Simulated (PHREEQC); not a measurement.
Part of a PHREEQC output (ion-association model, wateq4f.dat) (species under 1e-09 mol/kgw left out):

```
Initial solution 1.

-----------------------------Solution composition------------------------------

	Elements           Molality       Moles

	Cs                1.800e-05   1.800e-05
	F                 3.800e-05   3.800e-05

----------------------------Description of solution----------------------------

                                       pH  =   4.725      Charge balance
                                       pe  =   4.000
                        Activity of water  =   1.000
                 Ionic strength (mol/kgw)  =   3.696e-05
                       Mass of water (kg)  =   1.000e+00
                 Total alkalinity (eq/kg)  =  -2.000e-05
                       Temperature (°C)  =  25.00
                  Electrical balance (eq)  =   6.600e-20
 Percent error, 100*(Cat-|An|)/(Cat+|An|)  =   0.00
                               Iterations  =   6
                                  Total H  = 1.110125e+02
                                  Total O  = 5.550622e+01

----------------------------Distribution of species----------------------------

                                               Log       Log       Log    mole V
   Species          Molality    Activity  Molality  Activity     Gamma  cm³/mol

   H+              1.896e-05   1.883e-05    -4.722    -4.725    -0.003      0.00
   H2O             5.551e+01   1.000e+00     1.744    -0.000     0.000     18.07
Cs            1.800e-05
   Cs+             1.800e-05   1.787e-05    -4.745    -4.748    -0.003     (0)
F             3.800e-05
   F-              3.696e-05   3.670e-05    -4.432    -4.435    -0.003     (0)
   HF              1.037e-06   1.037e-06    -5.984    -5.984     0.000     (0)

------------------------------Saturation indices-------------------------------

  Phase               SI** log IAP   log K(298 K,   1 atm)

  H2(g)           -17.45    -20.60   -3.15  H2
  H2O(g)           -1.51     -0.00    1.51  H2O
  O2(g)           -48.29    -51.18   -2.89  O2

**For a gas, SI = log10(fugacity). Fugacity = pressure * phi / 1 atm.
  For ideal gases, phi = 1.
```

Problem. What share of the F does its main species hold, and what mean charge does dissolved F carry?

Solution. F- holds 97 % of the F; over all its species the charge per F is -0.97.

Precipitation was switched off in this run. Rows of some solids may be left out of the saturation table. The pe isn't typed and stays at its default of 4, so the indices of metals, sulfur and redox gases mean little.
